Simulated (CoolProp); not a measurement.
The fluid at 298.15 K and 2.49 MPa is throttled through a valve to 0.596 MPa with no heat exchange. The same conditions are run with several fluids, on thermodynamics alone (safety and materials aside).

The numbers come from the reference Helmholtz-energy equation of state of each fluid (R134a: Tillner-Roth 1994; dimethyl carbonate: Zhou 2011; isobutene: Lemmon 2005; diethyl ether: Thol 2014; R365MFC: Lemmon 2016) in CoolProp.

```json
[
 {"fluid": "R134a", "temperature change (K)": "___", "final phase": "two-phase, vapour fraction 0.029", "final density (kg/m³)": "___"},
 {"fluid": "dimethyl carbonate", "temperature change (K)": "+0.6", "final phase": "liquid", "final density (kg/m³)": "___"},
 {"fluid": "isobutene", "temperature change (K)": "+0.5", "final phase": "liquid", "final density (kg/m³)": "___"},
 {"fluid": "diethyl ether", "temperature change (K)": "+0.6", "final phase": "liquid", "final density (kg/m³)": "___"},
 {"fluid": "R365MFC", "temperature change (K)": "+0.5", "final phase": "liquid", "final density (kg/m³)": "___"}
]
```

Some entries are withheld; supply them.


- R134a, temperature change (K): -3.6
- R134a, final density (kg/m³): 555
- dimethyl carbonate, final density (kg/m³): 1060
- isobutene, final density (kg/m³): 588
- diethyl ether, final density (kg/m³): 708
- R365MFC, final density (kg/m³): 1260
